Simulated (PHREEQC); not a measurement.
Part of a PHREEQC output (ion-association model, wateq4f.dat) (species under 1e-09 mol/kgw left out):

```
Initial solution 1.

-----------------------------Solution composition------------------------------

	Elements           Molality       Moles

	Mn(2)             1.100e-02   1.100e-02
	S(6)              1.143e-02   1.143e-02
	Zn                3.400e-05   3.400e-05

----------------------------Description of solution----------------------------

                                       pH  =   3.298      Charge balance
                                       pe  =   4.000
                        Activity of water  =   1.000
                 Ionic strength (mol/kgw)  =   3.302e-02
                       Mass of water (kg)  =   1.000e+00
                 Total alkalinity (eq/kg)  =  -8.000e-04
                       Temperature (°C)  =  20.00
                  Electrical balance (eq)  =   2.358e-15
 Percent error, 100*(Cat-|An|)/(Cat+|An|)  =   0.00
                               Iterations  =   7
                                  Total H  = 1.110132e+02
                                  Total O  = 5.555195e+01

----------------------------Distribution of species----------------------------

                                               Log       Log       Log    mole V
   Species          Molality    Activity  Molality  Activity     Gamma  cm³/mol

   H+              5.776e-04   5.033e-04    -3.238    -3.298    -0.060      0.00
   H2O             5.551e+01   9.997e-01     1.744    -0.000     0.000     18.05
Mn(2)         1.100e-02
   Mn+2            8.044e-03   4.312e-03    -2.095    -2.365    -0.271     (0)
   MnSO4           2.956e-03   2.978e-03    -2.529    -2.526     0.003     (0)
S(6)          1.143e-02
   SO4-2           8.243e-03   4.280e-03    -2.084    -2.369    -0.285     (0)
   MnSO4           2.956e-03   2.978e-03    -2.529    -2.526     0.003     (0)
   HSO4-           2.224e-04   1.882e-04    -3.653    -3.725    -0.072     (0)
   ZnSO4           1.126e-05   1.135e-05    -4.948    -4.945     0.003     (0)
   Zn(SO4)2-2      8.024e-07   4.105e-07    -6.096    -6.387    -0.291     (0)
Zn            3.400e-05
   Zn+2            2.194e-05   1.176e-05    -4.659    -4.930    -0.271     (0)
   ZnSO4           1.126e-05   1.135e-05    -4.948    -4.945     0.003     (0)
   Zn(SO4)2-2      8.024e-07   4.105e-07    -6.096    -6.387    -0.291     (0)

------------------------------Saturation indices-------------------------------

  Phase               SI** log IAP   log K(293 K,   1 atm)

  Bianchite        -5.54     -7.30   -1.76  ZnSO4:6H2O
  Birnessite      -24.77     18.83   43.60  MnO2
  Goslarite        -5.30     -7.30   -2.00  ZnSO4:7H2O
  H2(g)           -14.60    -17.72   -3.13  H2
  H2O(g)           -1.64     -0.00    1.64  H2O
  Hausmannite     -35.00     27.29   62.29  Mn3O4
  Manganite       -13.81     11.53   25.34  MnOOH
  MnSO4            -7.60     -4.73    2.86  MnSO4
  Nsutite         -23.74     18.83   42.56  MnO2
  O2(g)           -55.72    -58.57   -2.85  O2
  Pyrochroite     -10.97      4.23   15.20  Mn(OH)2
  Pyrolusite      -23.37     18.83   42.19  MnO2
  Zincite(c)       -9.75      1.67   11.41  ZnO
  Zincosite       -10.55     -7.30    3.25  ZnSO4
  Zn(OH)2-a       -10.78      1.67   12.45  Zn(OH)2
  Zn(OH)2-b       -10.08      1.67   11.75  Zn(OH)2
  Zn(OH)2-c       -10.53      1.67   12.20  Zn(OH)2
  Zn(OH)2-e        -9.83      1.67   11.50  Zn(OH)2
  Zn(OH)2-g       -10.04      1.67   11.71  Zn(OH)2
  Zn2(OH)2SO4     -13.13     -5.63    7.50  Zn2(OH)2SO4
  Zn3O(SO4)2      -32.72    -12.93   19.80  ZnO:2ZnSO4
  Zn4(OH)6SO4     -30.70     -2.30   28.40  Zn4(OH)6SO4
  ZnMetal         -39.15    -12.93   26.22  Zn
  ZnO(a)           -9.64      1.67   11.31  ZnO
  ZnSO4:H2O        -6.86     -7.30   -0.44  ZnSO4:H2O

**For a gas, SI = log10(fugacity). Fugacity = pressure * phi / 1 atm.
  For ideal gases, phi = 1.
```

**Question.** What share of the Mn does its main species hold, and what mean charge does dissolved Mn carry?

**Answer.** Mn+2 holds 73 % of the Mn; over all its species the charge per Mn is 1.46.

This is a speciation only: nothing precipitates in the calculation. Rows of some solids may be left out of the saturation table. The pe isn't typed and stays at its default of 4, so the indices of metals, sulfur and redox gases mean little.
